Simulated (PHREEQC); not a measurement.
Part of a PHREEQC output (ion-association model, wateq4f.dat) (species under 1e-09 mol/kgw left out):

```
Initial solution 1.

-----------------------------Solution composition------------------------------

	Elements           Molality       Moles

	Cl                1.500e-01   1.500e-01
	Cu(2)             6.800e-04   6.800e-04
	S(6)              6.800e-04   6.800e-04

----------------------------Description of solution----------------------------

                                       pH  =   0.917      Charge balance
                                       pe  =   4.000
                        Activity of water  =   0.995
                 Ionic strength (mol/kgw)  =   1.515e-01
                       Mass of water (kg)  =   1.000e+00
                 Total alkalinity (eq/kg)  =  -1.500e-01
                       Temperature (°C)  =  15.00
                  Electrical balance (eq)  =   2.976e-15
 Percent error, 100*(Cat-|An|)/(Cat+|An|)  =   0.00
                               Iterations  =  10
                                  Total H  = 1.111624e+02
                                  Total O  = 5.550894e+01

----------------------------Distribution of species----------------------------

                                               Log       Log       Log    mole V
   Species          Molality    Activity  Molality  Activity     Gamma  cm³/mol

   H+              1.495e-01   1.212e-01    -0.825    -0.917    -0.091      0.00
   H2O             5.551e+01   9.949e-01     1.744    -0.002     0.000     18.03
Cl            1.500e-01
   Cl-             1.499e-01   1.104e-01    -0.824    -0.957    -0.133     (0)
   CuCl+           5.412e-05   4.017e-05    -4.267    -4.396    -0.129     (0)
   CuCl2           2.057e-06   2.130e-06    -5.687    -5.672     0.015     (0)
Cu(2)         6.800e-04
   Cu+2            6.221e-04   2.243e-04    -3.206    -3.649    -0.443     (0)
   CuCl+           5.412e-05   4.017e-05    -4.267    -4.396    -0.129     (0)
   CuCl2           2.057e-06   2.130e-06    -5.687    -5.672     0.015     (0)
   CuSO4           1.771e-06   1.834e-06    -5.752    -5.737     0.015     (0)
S(6)          6.800e-04
   HSO4-           5.473e-04   4.112e-04    -3.262    -3.386    -0.124     (0)
   SO4-2           1.309e-04   4.301e-05    -3.883    -4.366    -0.483     (0)
   CuSO4           1.771e-06   1.834e-06    -5.752    -5.737     0.015     (0)

------------------------------Saturation indices-------------------------------

  Phase               SI** log IAP   log K(288 K,   1 atm)

  Antlerite       -19.95    -11.66    8.29  Cu3(OH)4SO4
  Atacamite       -13.33     -5.51    7.82  Cu2(OH)3Cl
  Brochantite     -28.82    -13.48   15.34  Cu4(OH)6SO4
  Chalcanthite     -5.35     -8.03   -2.68  CuSO4:5H2O
  Cu(OH)2         -10.85     -1.82    9.03  Cu(OH)2
  CuOCuSO4        -22.27     -9.83   12.43  CuO:CuSO4
  CuSO4           -11.49     -8.02    3.47  CuSO4
  H2(g)            -9.83    -12.94   -3.11  H2
  H2O(g)           -1.78     -0.00    1.78  H2O
  Langite         -31.28    -13.48   17.80  Cu4(OH)6SO4:H2O
  Melanothallite   -9.61     -5.56    4.04  CuCl2
  O2(g)           -67.03    -69.85   -2.81  O2
  Tenorite         -9.83     -1.82    8.01  CuO

**For a gas, SI = log10(fugacity). Fugacity = pressure * phi / 1 atm.
  For ideal gases, phi = 1.
```

Question: What share of the S does its main species hold, and what mean charge does dissolved S carry?

Answer: HSO4- holds 80 % of the S; over all its species the charge per S is -1.19.

Precipitation was switched off in this run. Species that the database lacks are ignored. Rows of some solids may be left out of the saturation table. The pe isn't typed and stays at its default of 4, so the indices of metals, sulfur and redox gases mean little. Solids whose constants lack an enthalpy keep their 25 °C log K in the table.
